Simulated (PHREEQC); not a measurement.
PHREEQC input (ion-association model, phreeqc.dat):

```
SOLUTION 1
  temp 20
  units mol/kgw
  pH 7 charge
  F 0.261
  Si 0.03
  P 0.01
  Cl 0.0098
END
```

Output (species under 1e-10 mol/kgw left out):

```
Initial solution 1.

-----------------------------Solution composition------------------------------

	Elements           Molality       Moles

	Cl                9.800e-03   9.800e-03
	F                 2.610e-01   2.610e-01
	P                 1.000e-02   1.000e-02
	Si                3.000e-02   3.000e-02

----------------------------Description of solution----------------------------

                                       pH  =   1.221      Charge balance
                                       pe  =   4.000
    Specific Conductance (µS/cm,  20°C)  = 19484
                        Density (g/cm³)  =   1.00256
                               Volume (L)  =   1.00470
                        Activity of water  =   0.997
                 Ionic strength (mol/kgw)  =   1.028e-01
                       Mass of water (kg)  =   1.000e+00
                 Total alkalinity (eq/kg)  =  -2.808e-01
                       Temperature (°C)  =  20.00
                  Electrical balance (eq)  =   1.388e-17
 Percent error, 100*(Cat-|An|)/(Cat+|An|)  =   0.00
                               Iterations  =  17
                                  Total H  = 1.111932e+02
                                  Total O  = 5.554622e+01

----------------------------Distribution of species----------------------------

                                               Log       Log       Log    mole V
   Species          Molality    Activity  Molality  Activity     Gamma  cm³/mol

   H+              7.281e-02   6.010e-02    -1.138    -1.221    -0.083      0.00
   H2O             5.551e+01   9.965e-01     1.744    -0.002     0.000     18.05
Cl            9.800e-03
   Cl-             9.800e-03   7.509e-03    -2.009    -2.124    -0.116     18.17
F             2.610e-01
   HF              7.896e-02   8.086e-02    -1.103    -1.092     0.010     12.26
   SiF6-2          3.000e-02   1.127e-02    -1.523    -1.948    -0.425     43.27
   F-              1.289e-03   9.807e-04    -2.890    -3.008    -0.119     -1.13
   HF2-            3.734e-04   2.918e-04    -3.428    -3.535    -0.107     22.07
P             1.000e-02
   H3PO4           8.650e-03   8.857e-03    -2.063    -2.053     0.010     47.12
   H2PO4-          1.350e-03   1.064e-03    -2.870    -2.973    -0.103     33.69
   HPO4-2          2.843e-09   1.068e-09    -8.546    -8.971    -0.425      7.90
Si            3.000e-02
   SiF6-2          3.000e-02   1.127e-02    -1.523    -1.948    -0.425     43.27
   H4SiO4          3.870e-10   3.963e-10    -9.412    -9.402     0.010     52.53

------------------------------Saturation indices-------------------------------

  Phase               SI** log IAP   log K(293 K,   1 atm)

  Chalcedony       -5.79     -9.40   -3.61  SiO2
  H2(g)           -10.48    -13.57   -3.09  H2
  H2O(g)           -1.64     -0.00    1.63  H2O
  O2(g)           -64.03    -66.88   -2.85  O2
  Quartz           -5.34     -9.40   -4.06  SiO2
  SiO2(a)          -6.65     -9.40   -2.75  SiO2

**For a gas, SI = log10(fugacity). Fugacity = pressure * phi / 1 atm.
  For ideal gases, phi = 1.
```

No solid was allowed to form. Species that the database lacks are ignored. SiF6-2 is the database's only silicon fluoride. Rows of some solids may be left out of the saturation table. The pe isn't typed and stays at its default of 4, so the indices of metals, sulfur and redox gases mean little. The printed conductance leaves out ions that have no diffusion coefficient in the database.
